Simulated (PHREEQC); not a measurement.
Part of a PHREEQC output (ion-association model, wateq4f.dat) (species under 1e-09 mol/kgw left out):

```
Initial solution 1.

-----------------------------Solution composition------------------------------

	Elements           Molality       Moles

	Cl                3.100e-04   3.100e-04
	Cu(2)             3.600e-02   3.600e-02
	N(5)              7.200e-02   7.200e-02
	Na                3.100e-04   3.100e-04
	S(6)              7.800e-02   7.800e-02

----------------------------Description of solution----------------------------

                                       pH  =   1.085      Charge balance
                                       pe  =   4.000
                        Activity of water  =   0.995
                 Ionic strength (mol/kgw)  =   2.026e-01
                       Mass of water (kg)  =   1.000e+00
                 Total alkalinity (eq/kg)  =  -1.560e-01
                       Temperature (°C)  =  25.00
                  Electrical balance (eq)  =   1.495e-12
 Percent error, 100*(Cat-|An|)/(Cat+|An|)  =   0.00
                               Iterations  =  10
                                  Total H  = 1.111684e+02
                                  Total O  = 5.603422e+01

----------------------------Distribution of species----------------------------

                                               Log       Log       Log    mole V
   Species          Molality    Activity  Molality  Activity     Gamma  cm³/mol

   H+              1.030e-01   8.214e-02    -0.987    -1.085    -0.098      0.00
   H2O             5.551e+01   9.952e-01     1.744    -0.002     0.000     18.07
Cl            3.100e-04
   Cl-             3.027e-04   2.152e-04    -3.519    -3.667    -0.148     (0)
   CuCl+           7.253e-06   5.203e-06    -5.139    -5.284    -0.144     (0)
Cu(2)         3.600e-02
   Cu+2            2.754e-02   8.983e-03    -1.560    -2.047    -0.487     (0)
   CuSO4           8.451e-03   8.854e-03    -2.073    -2.053     0.020     (0)
   CuCl+           7.253e-06   5.203e-06    -5.139    -5.284    -0.144     (0)
   CuOH+           1.517e-09   1.088e-09    -8.819    -8.963    -0.144     (0)
N(5)          7.200e-02
   NO3-            7.200e-02   4.992e-02    -1.143    -1.302    -0.159     (0)
Na            3.100e-04
   Na+             3.027e-04   2.249e-04    -3.519    -3.648    -0.129     (0)
   NaSO4-          7.300e-06   5.441e-06    -5.137    -5.264    -0.128     (0)
S(6)          7.800e-02
   HSO4-           5.295e-02   3.855e-02    -1.276    -1.414    -0.138     (0)
   SO4-2           1.659e-02   4.828e-03    -1.780    -2.316    -0.536     (0)
   CuSO4           8.451e-03   8.854e-03    -2.073    -2.053     0.020     (0)
   NaSO4-          7.300e-06   5.441e-06    -5.137    -5.264    -0.128     (0)

------------------------------Saturation indices-------------------------------

  Phase               SI** log IAP   log K(298 K,   1 atm)

  Antlerite       -12.41     -4.12    8.29  Cu3(OH)4SO4
  Atacamite       -11.85     -4.51    7.34  Cu2(OH)3Cl
  Brochantite     -19.34     -4.00   15.34  Cu4(OH)6SO4
  Chalcanthite     -1.73     -4.37   -2.64  CuSO4:5H2O
  Cu(OH)2          -8.52      0.12    8.64  Cu(OH)2
  Cu2(OH)3NO3     -11.38     -2.14    9.24  Cu2(OH)3NO3
  CuOCuSO4        -15.77     -4.24   11.53  CuO:CuSO4
  CuSO4            -7.37     -4.36    3.01  CuSO4
  H2(g)           -10.17    -13.32   -3.15  H2
  H2O(g)           -1.51     -0.00    1.51  H2O
  Halite           -8.90     -7.32    1.58  NaCl
  Langite         -20.79     -4.00   16.79  Cu4(OH)6SO4:H2O
  Melanothallite  -13.11     -9.38    3.73  CuCl2
  Mirabilite       -8.52     -9.63   -1.11  Na2SO4:10H2O
  O2(g)           -62.85    -65.74   -2.89  O2
  Tenorite         -7.50      0.12    7.62  CuO
  Thenardite       -9.43     -9.61   -0.18  Na2SO4

**For a gas, SI = log10(fugacity). Fugacity = pressure * phi / 1 atm.
  For ideal gases, phi = 1.
```

Question: What share of the Na does its main species hold, and what mean charge does dissolved Na carry?

Answer: Na+ holds 98 % of the Na; over all its species the charge per Na is 0.95.

Precipitation was switched off in this run. Complexes and solids missing from the database can't appear. Rows of some solids may be left out of the saturation table. The pe isn't typed and stays at its default of 4, so the indices of metals, sulfur and redox gases mean little.
